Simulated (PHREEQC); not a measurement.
0.032 mol of Quartz (SiO2) reacts with 1 kg of water at 60 °C by the database's rate law, with 2.8 m² per mol, salt factor 1. Oxygen is held at 0.21 atm. CO2 is held at log p = -2.5 (atm). Precipitation was switched off in this run.

The numbers come from PHREEQC with the ion-association model, phreeqc.dat.

```csv
time (s),pH,dissolved Si (mol/kgw),SI of Quartz
700000,5.29,5.77e-8,-3.72
1110000,5.29,9.16e-8,-3.52
1760000,5.29,(withheld),-3.32
2790000,5.29,2.30e-7,-3.12
4420000,5.29,(withheld),-2.92
7000000,5.29,5.77e-7,-2.72
1.11e7,5.29,9.14e-7,-2.52
1.76e7,5.29,(withheld),-2.32
2.79e7,5.29,2.29e-6,-2.12
4.42e7,5.29,(withheld),-1.92
7.00e7,5.29,5.72e-6,-1.72
1.11e8,5.29,9.02e-6,-1.53
1.76e8,5.29,1.42e-5,-1.33
2.79e8,5.29,2.22e-5,-1.14
4.42e8,5.29,3.43e-5,-0.95
7.00e8,5.29,5.25e-5,-0.76
```

Problem. Complete the blanks.

Solution. 
- 1760000, dissolved Si (mol/kgw): 1.45e-7
- 4420000, dissolved Si (mol/kgw): 3.64e-7
- 1.76e7, dissolved Si (mol/kgw): 1.45e-6
- 4.42e7, dissolved Si (mol/kgw): 3.62e-6

At this temperature some constants are extrapolated from 25 °C, and those without enthalpy data are left unchanged.
